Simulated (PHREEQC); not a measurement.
Predominance of Fe at 10 °C: total Fe 0.0002 mol/kgw, in an inert sodium salt; pH is set by adding NaOH or an inert acid, and the ionic strength runs from 0.10 to 0.60 mol/kgw over the map. No CO2 enters from the air. The second axis is log10 of total P in mol/kgw; Fe is present as Fe(3), under 0.21 atm of O2. Solids allowed: Hematite, Strengite. Others were left out.  Each point names the form that holds most of the Fe.

Computed with PHREEQC (ion-association model, wateq4f.dat).

```
log total P | pH from 1 to 13 in steps of 0.75
  -1.2 | 4  2  2  2  1  1  1  1  1  1  1  1  1  1  1  1  1
 -1.62 | 4  2  2  2  1  1  1  1  1  1  1  1  1  1  1  1  1
 -2.03 | 4  2  2  1  1  1  1  1  1  1  1  1  1  1  1  1  1
 -2.45 | 4  2  2  1  1  1  1  1  1  1  1  1  1  1  1  1  1
 -2.87 | 4  1  1  1  1  1  1  1  1  1  1  1  1  1  1  1  1
 -3.28 | 4  1  1  1  1  1  1  1  1  1  1  1  1  1  1  1  1
  -3.7 | 3  1  1  1  1  1  1  1  1  1  1  1  1  1  1  1  1
 -4.12 | 3  1  1  1  1  1  1  1  1  1  1  1  1  1  1  1  1
 -4.53 | 3  1  1  1  1  1  1  1  1  1  1  1  1  1  1  1  1
 -4.95 | 3  1  1  1  1  1  1  1  1  1  1  1  1  1  1  1  1
 -5.37 | 3  1  1  1  1  1  1  1  1  1  1  1  1  1  1  1  1
 -5.78 | 3  1  1  1  1  1  1  1  1  1  1  1  1  1  1  1  1
  -6.2 | 3  1  1  1  1  1  1  1  1  1  1  1  1  1  1  1  1
```

Key: 1 = Hematite (solid), 2 = Strengite (solid), 3 = Fe+3, 4 = FeH2PO4+2.

Phases and species missing from the database can't appear, and slow reactions may keep a real system off this map. H3PO4, which wateq4f.dat lacks, is added to it with the constant of phreeqc.dat. Constants without temperature data keep their 25 °C values here.
